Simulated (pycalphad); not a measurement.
Computed with pycalphad from the COST 507 light-alloy database (1999), at 1 atm. The database dates from 1999; later assessments differ in places, in temperatures and in the compounds included. Not assessed as a whole: an extrapolation from subsystems, which can miss ternary compounds.

**Al-1.514Si-7.37Cu (wt.%): equilibrium cooling sequence**

```
T (°C)               phases above                     phases below
------  -------------------------  -------------------------------
631.3                      liquid                     fcc + liquid
512.9                fcc + liquid        ALCU_THETA + fcc + liquid
512.1   ALCU_THETA + fcc + liquid  ALCU_THETA + diamond (Si) + fcc
```

Changes were sought between steps of 25 K, so a narrower field can be missed.

Database names, with the compositions (at.%) that they take in these runs: ALCU_THETA: Al 67 Cu 32.
